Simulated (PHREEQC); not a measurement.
PHREEQC input (ion-association model, phreeqc.dat):

```
SOLUTION 1
  temp 85
  units mol/kgw
  pH 7 charge
  S(6) 0.0193
  Cu(2) 0.015
  Cl 0.0011
  K 0.0011
END
```

Output (species under 1e-08 mol/kgw left out):

```
Initial solution 1.

-----------------------------Solution composition------------------------------

	Elements           Molality       Moles

	Cl                1.100e-03   1.100e-03
	Cu(2)             1.500e-02   1.500e-02
	K                 1.100e-03   1.100e-03
	S(6)              1.930e-02   1.930e-02

----------------------------Description of solution----------------------------

                                       pH  =   2.592      Charge balance
                                       pe  =   4.000
    Specific Conductance (µS/cm,  85°C)  = 8386
                        Density (g/cm³)  =   0.97122
                               Volume (L)  =   1.03262
                        Activity of water  =   0.999
                 Ionic strength (mol/kgw)  =   4.251e-02
                       Mass of water (kg)  =   1.000e+00
                 Total alkalinity (eq/kg)  =  -8.600e-03
                       Temperature (°C)  =  85.00
                  Electrical balance (eq)  =   1.527e-16
 Percent error, 100*(Cat-|An|)/(Cat+|An|)  =   0.00
                               Iterations  =   9
                                  Total H  = 1.110210e+02
                                  Total O  = 5.558342e+01

----------------------------Distribution of species----------------------------

                                               Log       Log       Log    mole V
   Species          Molality    Activity  Molality  Activity     Gamma  cm³/mol

   H+              3.029e-03   2.560e-03    -2.519    -2.592    -0.073      0.00
   H2O             5.551e+01   9.994e-01     1.744    -0.000     0.000     18.60
Cl            1.100e-03
   Cl-             9.638e-04   7.756e-04    -3.016    -3.110    -0.094     17.39
   CuCl+           1.361e-04   1.098e-04    -3.866    -3.959    -0.093     -7.38
   CuCl2           7.773e-08   7.849e-08    -7.109    -7.105     0.004     68.41
Cu(2)         1.500e-02
   Cu+2            9.877e-03   4.558e-03    -2.005    -2.341    -0.336    -27.82
   CuSO4           4.987e-03   5.036e-03    -2.302    -2.298     0.004     17.11
   CuCl+           1.361e-04   1.098e-04    -3.866    -3.959    -0.093     -7.38
   CuCl2           7.773e-08   7.849e-08    -7.109    -7.105     0.004     68.41
   Cu2(OH)2+2      4.585e-08   1.975e-08    -7.339    -7.704    -0.366     (0)
   CuOH+           2.206e-08   1.780e-08    -7.656    -7.750    -0.093     (0)
K             1.100e-03
   K+              1.035e-03   8.312e-04    -2.985    -3.080    -0.095     10.20
   KSO4-           6.530e-05   5.350e-05    -4.185    -4.272    -0.087     34.02
S(6)          1.930e-02
   SO4-2           8.677e-03   3.832e-03    -2.062    -2.417    -0.355     15.70
   HSO4-           5.571e-03   4.513e-03    -2.254    -2.345    -0.091     41.46
   CuSO4           4.987e-03   5.036e-03    -2.302    -2.298     0.004     17.11
   KSO4-           6.530e-05   5.350e-05    -4.185    -4.272    -0.087     34.02

------------------------------Saturation indices-------------------------------

  Phase               SI** log IAP   log K(358 K,   1 atm)

  H2(g)           -13.43    -16.55   -3.12  H2
  H2O(g)           -0.25     -0.00    0.25  H2O
  O2(g)           -40.05    -43.16   -3.11  O2
  Sylvite          -7.34     -6.19    1.15  KCl

**For a gas, SI = log10(fugacity). Fugacity = pressure * phi / 1 atm.
  For ideal gases, phi = 1.
```

No solid was allowed to form. Away from 25 °C the constants follow the database's enthalpies or fits; those with neither stay at their 25 °C values. Rows of some solids may be left out of the saturation table. The pe isn't typed and stays at its default of 4, so the indices of metals, sulfur and redox gases mean little. Solids whose constants lack an enthalpy keep their 25 °C log K in the table.
